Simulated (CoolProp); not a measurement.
The fluid at 402.87 K and 0.828 MPa (stagnation) flows isentropically through a choked orifice. The same conditions are run with several fluids, on thermodynamics alone (safety and materials aside).

Values from CoolProp's reference Helmholtz-energy equation of state of each fluid (R21: Platzer 1990; n-perfluorobutane: Gao 2022; methane: Setzmann 1991; R1234yf: Lemmon 2022; 1-butene: Lemmon 2005). The equations of Platzer and Polt are older, rougher fits.

```json
[
 {"fluid": "R21", "throat to inlet pressure ratio": "0.583", "mass flux (kg/(m² s))": "3010", "throat temperature (K)": "375.0"},
 {"fluid": "n-perfluorobutane", "throat to inlet pressure ratio": "0.611", "mass flux (kg/(m² s))": "4420", "throat temperature (K)": "394.0"},
 {"fluid": "methane", "throat to inlet pressure ratio": "0.549", "mass flux (kg/(m² s))": "1200", "throat temperature (K)": "354.6"},
 {"fluid": "R1234yf", "throat to inlet pressure ratio": "0.597", "mass flux (kg/(m² s))": "3070", "throat temperature (K)": "387.3"},
 {"fluid": "1-butene", "throat to inlet pressure ratio": "0.596", "mass flux (kg/(m² s))": "2180", "throat temperature (K)": "384.9"}
]
```
